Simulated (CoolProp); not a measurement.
A single-stage vapour-compression cycle with the fluid: evaporating at 249.15 K (dew point), condensing at 315.15 K (bubble point), superheat 2 K, subcooling 0 K, compressor efficiency 0.65, no pressure losses. The same conditions are run with several fluids, on thermodynamics alone (safety and materials aside).

Values from CoolProp's reference Helmholtz-energy equation of state of each fluid (chloromethane (R40): Thol 2014; R124: de Vries 1995; R407C: Lemmon 2003; R236FA: Pan 2012; R1233zd(E): Akasaka 2022; isopentane: Lemmon 2006). Blends and air are pseudo-pure fits.

```csv
fluid,cooling COP,pressure ratio,discharge temperature (K),refrigerating effect (kJ/kg),volumetric capacity (kJ/m³)
chloromethane (R40),1.90,9.09,448.6,[?],[?]
R124,[?],10.5,339.9,99.8,399
R407C,1.50,10.1,373.1,135,1070
R236FA,1.65,[?],[?],91.7,244
R1233zd(E),1.88,15.3,350.2,139,[?]
isopentane,1.83,14.8,334.6,[?],[?]
```

### Question
Complete the blanks.

### Answer

- chloromethane (R40), refrigerating effect (kJ/kg): 323
- chloromethane (R40), volumetric capacity (kJ/m³): 819
- R124, cooling COP: 1.73
- R236FA, pressure ratio: 13.0
- R236FA, discharge temperature (K): 328.2
- R1233zd(E), volumetric capacity (kJ/m³): 131
- isopentane, refrigerating effect (kJ/kg): 238
- isopentane, volumetric capacity (kJ/m³): 90.1
